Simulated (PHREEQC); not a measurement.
Part of a PHREEQC output (ion-association model, phreeqc.dat) (species under 1e-09 mol/kgw left out):

```
Initial solution 1.

-----------------------------Solution composition------------------------------

	Elements           Molality       Moles

	C(4)              1.800e-03   1.800e-03
	K                 1.350e-02   1.350e-02
	Na                2.100e-02   2.100e-02
	P                 4.500e-03   4.500e-03

----------------------------Description of solution----------------------------

                                       pH  =  12.350      Charge balance
                                       pe  =   4.000
    Specific Conductance (µS/cm,  20°C)  = 5094
                        Density (g/cm³)  =   1.00012
                               Volume (L)  =   1.00175
                        Activity of water  =   0.999
                 Ionic strength (mol/kgw)  =   4.665e-02
                       Mass of water (kg)  =   1.000e+00
                 Total alkalinity (eq/kg)  =   3.000e-02
                       Total CO2 (mol/kg)  =   1.800e-03
                       Temperature (°C)  =  20.00
                  Electrical balance (eq)  =  -6.592e-17
 Percent error, 100*(Cat-|An|)/(Cat+|An|)  =  -0.00
                               Iterations  =  11
                                  Total H  = 1.110325e+02
                                  Total O  = 5.554833e+01

----------------------------Distribution of species----------------------------

                                               Log       Log       Log    mole V
   Species          Molality    Activity  Molality  Activity     Gamma  cm³/mol

   OH-             1.871e-02   1.530e-02    -1.728    -1.815    -0.088     -4.11
   H2O             5.551e+01   9.990e-01     1.744    -0.000     0.000     18.05
C(4)          1.800e-03
   CO3-2           1.564e-03   7.551e-04    -2.806    -3.122    -0.316     -5.04
   NaCO3-          2.267e-04   1.874e-04    -3.645    -3.727    -0.083     -1.17
   HCO3-           9.616e-06   8.016e-06    -5.017    -5.096    -0.079     24.56
   NaHCO3          7.904e-08   7.989e-08    -7.102    -7.097     0.005      1.80
K             1.350e-02
   K+              1.348e-02   1.104e-02    -1.870    -1.957    -0.087      8.99
   KHPO4-          1.552e-05   1.294e-05    -4.809    -4.888    -0.079     38.70
Na            2.100e-02
   Na+             2.075e-02   1.722e-02    -1.683    -1.764    -0.081     -1.50
   NaCO3-          2.267e-04   1.874e-04    -3.645    -3.727    -0.083     -1.17
   NaHPO4-         2.421e-05   2.018e-05    -4.616    -4.695    -0.079     36.76
   NaHCO3          7.904e-08   7.989e-08    -7.102    -7.097     0.005      1.80
P             4.500e-03
   PO4-3           3.196e-03   5.476e-04    -2.495    -3.262    -0.766    -21.36
   HPO4-2          1.264e-03   6.011e-04    -2.898    -3.221    -0.323      7.52
   NaHPO4-         2.421e-05   2.018e-05    -4.616    -4.695    -0.079     36.76
   KHPO4-          1.552e-05   1.294e-05    -4.809    -4.888    -0.079     38.70
   H2PO4-          5.342e-09   4.454e-09    -8.272    -8.351    -0.079     33.53

------------------------------Saturation indices-------------------------------

  Phase               SI** log IAP   log K(293 K,   1 atm)

  CO2(g)           -9.66    -11.06   -1.41  CO2
  H2(g)           -32.74    -35.83   -3.09  H2
  H2O(g)           -1.63     -0.00    1.63  H2O
  O2(g)           -19.51    -22.37   -2.85  O2

**For a gas, SI = log10(fugacity). Fugacity = pressure * phi / 1 atm.
  For ideal gases, phi = 1.
```

Task: What share of the C does its main species hold, and what mean charge does dissolved C carry?

Result: CO3-2 holds 87 % of the C; over all its species the charge per C is -1.87.

This is a speciation only: nothing precipitates in the calculation. Species that the database lacks are ignored. Rows of some solids may be left out of the saturation table. The pe isn't typed and stays at its default of 4, so the indices of metals, sulfur and redox gases mean little.
